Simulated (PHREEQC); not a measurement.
Model water analysis in mg/L, 55 °C, pH 6.52, pe 10.5:

```tsv
constituent	mg/L
Na	9.83
K	1.01
Ca	10.7
Mg	0.216
Cl	6.58
S(6) as SO4	31.9
Alkalinity as HCO3	10.1
Ba	0.279
B	0.0354
```

Valence states are taken as typed.

All values are PHREEQC results (ion-association model, wateq4f.dat), not measurements.

This is a speciation only: nothing precipitates in the calculation.

Q: Order these Ca species by the share of Ca that they hold, largest first: Ca+2, CaSO4, CaHCO3+.

A: Ca+2 (94 %), CaSO4 (5.3 %), CaHCO3+ (0.21 %)

Q: Order these Mg species by the share of Mg that they hold, largest first: Mg+2, MgSO4, MgHCO3+.

A: Mg+2 (90 %), MgSO4 (9.4 %), MgHCO3+ (0.18 %)

The pH is 6.52 and the ionic strength 0.00156 mol/kgw. The solution is supersaturated, for example in Barite, so a real one may precipitate; this is no full list. Complexes and solids missing from the database can't appear. At this temperature some constants are extrapolated from 25 °C, and those without enthalpy data are left unchanged.
